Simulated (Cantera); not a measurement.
A closed system holds: 1 mol SiC, 0.021 mol CO2, 1.8 mol N2, at 1.30e-5 bar.

Cantera equilibrium calculation (NASA polynomials, part measured and part estimated; ideal gas, pure solids and liquids). Candidate condensed phases: C, Si, SiC, SiO2, Si2N2O, Si3N4; 34 gas species. N2 is the only nitrogen source here; it is nearly inert below about 1500 K, so the nitride shown seldom forms there in practice. Mutual solubility and eutectic melting of coexisting phases are not modelled. The tables' values for SiN are old estimates; treat these amounts as uncertain. The numbers say what is thermodynamically allowed, not how fast it happens.

x: gas mole fraction; n: condensed amount in mol.

| T (K) | x N2 | x Si | x SiC2 | x CO | n C(graphite) | n Si2N2O(s) | n Si3N4(s) | n SiC(s) |
|---|---|---|---|---|---|---|---|---|
| 973 | 1.00 | <1e-12 | <1e-12 | 9.80e-8 | 1.02 | 0.0420 | 0.305 | 0 |
| 1073 | 1.000 | <1e-12 | <1e-12 | 7.03e-6 | 0.105 | 0.0420 | 0 | 0.916 |
| 1173 | 0.995 | … | <1e-12 | … | … | … | 0 | 0.933 |
| 1273 | 0.981 | 1.39e-8 | <1e-12 | 0.0191 | 0 | 0.00678 | 0 | 0.986 |
| 1373 | 0.977 | 2.21e-6 | 3.85e-12 | 0.0171 | 0 | 0 | 0 | 0.989 |
| 1473 | 0.977 | 3.80e-5 | 2.76e-10 | 0.0171 | 0 | 0 | 0 | 0.989 |
| 1573 | 0.977 | 0.000444 | 1.17e-8 | 0.0173 | 0 | 0 | 0 | 0.989 |
| 1673 | 0.974 | 0.00326 | 3.70e-7 | 0.0187 | 0 | 0 | 0 | 0.986 |
| 1773 | 0.968 | 0.00952 | 1.58e-5 | 0.0217 | 0 | 0 | 0 | 0.980 |
| 1873 | 0.954 | 0.0225 | 0.000494 | 0.0221 | 0.0218 | 0 | 0 | 0.955 |
| 1973 | … | … | … | … | … | 0 | 0 | … |
| 2073 | 0.638 | 0.321 | 0.0185 | 0.0148 | 0.854 | 0 | 0 | 0 |
| 2173 | 0.634 | 0.319 | 0.0277 | 0.0148 | 0.811 | 0 | 0 | 0 |
| 2273 | 0.631 | 0.310 | 0.0390 | 0.0147 | 0.738 | 0 | 0 | 0 |

Task: Fill in the missing entries.

Result: 
- 1173, x Si: 5.42e-11
- 1173, x CO: 0.00471
- 1173, n C(graphite): 0.0799
- 1173, n Si2N2O(s): 0.0336
- 1973, x N2: 0.852
- 1973, x Si: 0.120
- 1973, x SiC2: 0.00438
- 1973, x CO: 0.0197
- 1973, n C(graphite): 0.231
- 1973, n SiC(s): 0.723
